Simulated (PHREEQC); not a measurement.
## City or well water: an equilibrium model

Model water analysis in mg/L, 15 °C, pH 7.79, pe 10.7: Na 25.5; K 57.6; Ca 43.6; Mg 0.343; Cl 7.24; S(6) as SO4 95.6; Alkalinity as HCO3 155; Ba 2.75; N(5) as NO3 1.76; B 0.0238; Si as SiO2 1.61; Cd 0.262.

Valence states are taken as typed.

Computed with PHREEQC (ion-association model, phreeqc.dat).

This is a speciation only: nothing precipitates in the calculation.

**Question.** Predict the specific conductance, charge-balance error.

**Answer.** specific conductance 402 µS/cm; charge-balance error 0.7 %.

**Question.** In which forms is Cd present?

**Answer.** Cd+2 83 %, CdSO4 10 %, CdHCO3+ 4.7 %, CdCl+ 1.1 % of the Cd.

Examples of supersaturated solids here: Barite, Otavite. Others may be too. Complexes and solids missing from the database can't appear.
